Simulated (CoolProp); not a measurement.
The fluid at 431.53 K and 0.406 MPa flows at 0.4 m/s in a round tube of 12.7 mm bore and 45 µm roughness, fully developed (64/Re and Nu = 3.66 if laminar; Colebrook and Gnielinski if turbulent). The same conditions are run with several fluids, on thermodynamics alone (safety and materials aside).

Computed with CoolProp (reference Helmholtz-energy equation of state of each fluid (CHF3 (R23): Penoncello 2003; ethane: Bücker 2006; methanol: de Reuck 1993)).

```json
[
 {"fluid": "CHF3 (R23)", "Reynolds number": "1950", "Darcy friction factor": "0.0329", "pressure drop (Pa/m)": "1.65", "heat-transfer coefficient (W/(m² K))": "6.08", "mass flow (kg/h)": "1.46"},
 {"fluid": "ethane", "Reynolds number": "1330", "Darcy friction factor": "0.0481", "pressure drop (Pa/m)": "1.04", "heat-transfer coefficient (W/(m² K))": "11.9", "mass flow (kg/h)": "0.626"},
 {"fluid": "methanol", "Reynolds number": "1370", "Darcy friction factor": "0.0466", "pressure drop (Pa/m)": "1.10", "heat-transfer coefficient (W/(m² K))": "8.64", "mass flow (kg/h)": "0.686"}
]
```

Transport values come from each fluid's own correlations.
